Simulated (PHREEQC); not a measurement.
Hard or scaling water

Consider water at 30 °C with 0.12 mol/kgw SrCl2, 0.029 mol/kgw Na2SO4 and 3.4e-05 mol/kgw KCl. Closed to the air; pH follows from the charge balance.

Equilibrium calculation in PHREEQC: ion-association model, phreeqc.dat.

No solid was allowed to form.

Task: What ionic strength does the model give?

Result: ionic strength 0.384 mol/kgw.

Task: In which forms is Sr present?

Result: Sr+2 87 %, SrSO4 13 % of the Sr.

The solution is supersaturated, for example in Celestite, so a real one may precipitate; this is no full list.
